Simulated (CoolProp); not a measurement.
A single-stage vapour-compression cycle with the fluid: evaporating at 278.15 K (dew point), condensing at 342.15 K (bubble point), superheat 10 K, subcooling 8 K, compressor efficiency 0.9, no pressure losses. The same conditions are run with several fluids, on thermodynamics alone (safety and materials aside).

Values from CoolProp's reference Helmholtz-energy equation of state of each fluid (R22: Kamei 1995; R124: de Vries 1995; the fluoroketone C6F12O (FK-5-1-12): McLinden 2015; trans-2-butene: Lemmon 2005; R141b: Lemmon 2006; acetone: Lemmon 2006).

**Question.** Rank R22, R124, the fluoroketone C6F12O (FK-5-1-12), trans-2-butene, R141b, acetone by cooling COP, highest first.

**Answer.** acetone (3.38), R141b (3.31), trans-2-butene (3.15), R124 (2.92), R22 (2.82), the fluoroketone C6F12O (FK-5-1-12) (2.41)

| fluid | pressure ratio | discharge temperature (K) | refrigerating effect (kJ/kg) | volumetric capacity (kJ/m³) |
|---|---|---|---|---|
| R22 | 5.03 | 382.7 | 136 | 3190 |
| R124 | 6.29 | 350.5 | 100 | 1190 |
| the fluoroketone C6F12O (FK-5-1-12) | 12.0 | 342.2 | 46.6 | 101 |
| trans-2-butene | 6.54 | 354.6 | 284 | 820 |
| R141b | 9.01 | 361.8 | 177 | 309 |
| acetone | 12.8 | 386.6 | 446 | 132 |

The compression ends wet for: the fluoroketone C6F12O (FK-5-1-12).
